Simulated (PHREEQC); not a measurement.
Part of a PHREEQC output (ion-association model, wateq4f.dat) (species under 1e-09 mol/kgw left out):

```
Initial solution 1.

-----------------------------Solution composition------------------------------

	Elements           Molality       Moles

	Cl                3.000e-02   3.000e-02
	K                 1.220e-01   1.220e-01
	N(-3)             3.000e-02   3.000e-02
	P                 6.100e-02   6.100e-02

----------------------------Description of solution----------------------------

                                       pH  =   8.318      Charge balance
                                       pe  =   4.000
                        Activity of water  =   0.996
                 Ionic strength (mol/kgw)  =   2.022e-01
                       Mass of water (kg)  =   1.000e+00
                 Total alkalinity (eq/kg)  =   6.100e-02
                       Temperature (°C)  =  20.00
                  Electrical balance (eq)  =  -1.095e-15
 Percent error, 100*(Cat-|An|)/(Cat+|An|)  =  -0.00
                               Iterations  =   8
                                  Total H  = 1.111934e+02
                                  Total O  = 5.575022e+01

----------------------------Distribution of species----------------------------

                                               Log       Log       Log    mole V
   Species          Molality    Activity  Molality  Activity     Gamma  cm³/mol

   OH-             1.988e-06   1.407e-06    -5.702    -5.852    -0.150     (0)
   H+              6.018e-09   4.805e-09    -8.221    -8.318    -0.098      0.00
   H2O             5.551e+01   9.959e-01     1.744    -0.002     0.000     18.05
Cl            3.000e-02
   Cl-             3.000e-02   2.139e-02    -1.523    -1.670    -0.147     (0)
K             1.220e-01
   K+              1.183e-01   8.436e-02    -0.927    -1.074    -0.147     (0)
   KHPO4-          3.661e-03   2.735e-03    -2.436    -2.563    -0.127     (0)
N(-3)         3.000e-02
   NH4+            2.825e-02   2.113e-02    -1.549    -1.675    -0.126     (0)
   NH3             1.749e-03   1.749e-03    -2.757    -2.757     0.000     (0)
P             6.100e-02
   HPO4-2          5.555e-02   1.663e-02    -1.255    -1.779    -0.524     (0)
   KHPO4-          3.661e-03   2.735e-03    -2.436    -2.563    -0.127     (0)
   H2PO4-          1.772e-03   1.324e-03    -2.751    -2.878    -0.127     (0)
   PO4-3           2.126e-05   1.409e-06    -4.672    -5.851    -1.178     (0)

------------------------------Saturation indices-------------------------------

  Phase               SI** log IAP   log K(293 K,   1 atm)

  H2(g)           -24.64    -27.76   -3.13  H2
  H2O(g)           -1.64     -0.00    1.64  H2O
  NH3(g)           -4.63     -2.76    1.87  NH3
  O2(g)           -35.64    -38.50   -2.85  O2

**For a gas, SI = log10(fugacity). Fugacity = pressure * phi / 1 atm.
  For ideal gases, phi = 1.
```

What share of the P does its main species hold, and what mean charge does dissolved P carry?

HPO4-2 holds 91 % of the P; over all its species the charge per P is -1.91.

This is a speciation only: nothing precipitates in the calculation. H3PO4, which wateq4f.dat lacks, is added to it with the constant of phreeqc.dat. Rows of some solids may be left out of the saturation table. The pe isn't typed and stays at its default of 4, so the indices of metals, sulfur and redox gases mean little.
